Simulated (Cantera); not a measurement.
**Premixed flame**

A freely propagating, adiabatic, planar premixed flame of 5.77 % C2H4, 17.5 % O2, 76.7 % N2, unburnt at 550 K and 1.00 bar; mixture-averaged transport, grid criteria slope 0.08 and curve 0.16, no radiation.

Detailed kinetics in Cantera: GRI-Mech 3.0 (53 species, 325 reactions). GRI-Mech 3.0 was tuned for natural gas; its chemistry of ethylene as a main component is partial and can be far from experiment. Burning velocities carry a grid error of a few per cent, more on coarse grids.

```csv
z (mm),T (K),u (m/s),x C2H4,x O2,x C2H,x N2O,x OH,x CH2
-0.818,550,1.85,0.0577,0.175,<1e-8,<1e-8,<1e-8,<1e-8
-0.545,550,1.85,0.0577,0.175,<1e-8,<1e-8,<1e-8,<1e-8
-0.409,551,1.86,0.0576,0.174,<1e-8,<1e-8,1.89e-8,<1e-8
-0.273,564,1.90,0.0572,0.173,<1e-8,<1e-8,8.53e-7,<1e-8
-0.136,773,2.64,0.0501,0.157,<1e-8,<1e-8,0.000109,4.44e-7
-0.0682,1171,4.07,0.0316,0.122,3.74e-8,<1e-8,0.000720,1.29e-5
0,1579,5.58,0.00940,0.0803,1.91e-6,2.99e-8,0.00226,5.67e-5
0.0682,1798,6.39,0.000926,0.0522,3.01e-6,6.67e-8,0.00492,4.53e-5
0.136,1864,6.62,3.46e-5,0.0391,3.82e-7,1.02e-7,0.00702,5.64e-6
0.273,1914,6.76,2.94e-8,0.0303,<1e-8,1.25e-7,0.00841,1.98e-8
0.545,1977,6.93,<1e-8,0.0256,<1e-8,1.21e-7,0.00893,<1e-8
1.09,2053,7.16,<1e-8,0.0227,<1e-8,1.25e-7,0.00890,<1e-8
2.18,2139,7.41,<1e-8,0.0199,<1e-8,1.35e-7,0.00837,<1e-8
```
x: mole fraction of selected species; z is measured from the peak of heat release.

* **laminar burning velocity**: 185 cm/s
* **thermal thickness**: 0.273 mm
* **peak x(C2H)**: 3.68e-6
* **peak x(OH)**: 0.00898
* **peak x(CH2)**: 6.65e-5
* **grid points**: 153
